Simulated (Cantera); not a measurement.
# Reactions in the system Cr-N-O

Source: NASA polynomial tables (part measured, part estimated), evaluated in Cantera. Values are per mole of reaction as written; species without (g) are pure solids or liquids, kept so even where they would boil at 1 bar.

N2(g) + 2 CrO3(g) ⇌ 2 O3(g) + 2 CrN

```
T (K)  ΔH° (kJ)  ΔS° (J/K)  ΔG° (kJ)  log10 K
-----  --------  ---------  --------  -------
300       634.8     -171.3     686.2  -119.48
1175      658.9     -132.8     815.0   -36.23
1225      660.2     -131.7     821.6   -35.03
1275      661.6     -130.6     828.1   -33.93
1325      663.0     -129.5     834.6   -32.90
1375      664.4     -128.5     841.1   -31.95
1425      666.0     -127.4     847.5   -31.06
1475      667.5     -126.3     853.8   -30.24
1525      669.2     -125.2     860.1   -29.46
1575      671.0     -124.0     866.3   -28.73
```
